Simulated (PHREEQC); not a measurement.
Part of a PHREEQC output (ion-association model, phreeqc.dat) (species under 1e-09 mol/kgw left out):

```
Initial solution 1.

-----------------------------Solution composition------------------------------

	Elements           Molality       Moles

	F                 4.240e-02   4.240e-02
	N(-3)             1.170e-02   1.170e-02
	Si                6.400e-07   6.400e-07

----------------------------Description of solution----------------------------

                                       pH  =   3.264      Charge balance
                                       pe  =   4.000
    Specific Conductance (µS/cm,  90°C)  = 4371
                        Density (g/cm³)  =   0.96575
                               Volume (L)  =   1.03655
                        Activity of water  =   0.999
                 Ionic strength (mol/kgw)  =   1.231e-02
                       Mass of water (kg)  =   1.000e+00
                 Total alkalinity (eq/kg)  =  -3.070e-02
                       Temperature (°C)  =  90.00
                  Electrical balance (eq)  =  -8.146e-18
 Percent error, 100*(Cat-|An|)/(Cat+|An|)  =  -0.00
                               Iterations  =  12
                                  Total H  = 1.110899e+02
                                  Total O  = 5.550622e+01

----------------------------Distribution of species----------------------------

                                               Log       Log       Log    mole V
   Species          Molality    Activity  Molality  Activity     Gamma  cm³/mol

   H+              6.087e-04   5.445e-04    -3.216    -3.264    -0.048      0.00
   H2O             5.551e+01   9.991e-01     1.744    -0.000     0.000     18.66
F             4.240e-02
   HF              2.878e-02   2.886e-02    -1.541    -1.540     0.001     14.03
   F-              1.100e-02   9.637e-03    -1.959    -2.016    -0.057     -3.16
   HF2-            1.309e-03   1.150e-03    -2.883    -2.939    -0.056     22.08
   SiF6-2          6.395e-07   3.867e-07    -6.194    -6.413    -0.218     41.69
N(-3)         1.170e-02
   NH4+            1.170e-02   1.021e-02    -1.932    -1.991    -0.059     17.71
   NH3             4.469e-07   4.482e-07    -6.350    -6.349     0.001     23.97
Si            6.400e-07
   SiF6-2          6.395e-07   3.867e-07    -6.194    -6.413    -0.218     41.69

------------------------------Saturation indices-------------------------------

  Phase               SI** log IAP   log K(363 K,   1 atm)

  Chalcedony       -6.38     -9.31   -2.93  SiO2
  H2(g)           -14.79    -17.91   -3.12  H2
  H2O(g)           -0.16     -0.00    0.16  H2O
  NH3(g)           -7.08     -6.35    0.73  NH3
  O2(g)           -36.23    -39.34   -3.11  O2
  Quartz           -6.11     -9.31   -3.19  SiO2
  SiO2(a)          -7.03     -9.31   -2.27  SiO2

**For a gas, SI = log10(fugacity). Fugacity = pressure * phi / 1 atm.
  For ideal gases, phi = 1.
```

What share of the F does its main species hold, and what mean charge does dissolved F carry?

HF holds 68 % of the F; over all its species the charge per F is -0.29.

This is a speciation only: nothing precipitates in the calculation. Away from 25 °C the constants follow the database's enthalpies or fits; those with neither stay at their 25 °C values. SiF6-2 is the database's only silicon fluoride. Rows of some solids may be left out of the saturation table. The pe isn't typed and stays at its default of 4, so the indices of metals, sulfur and redox gases mean little. The printed conductance leaves out ions that have no diffusion coefficient in the database. Solids whose constants lack an enthalpy keep their 25 °C log K in the table.
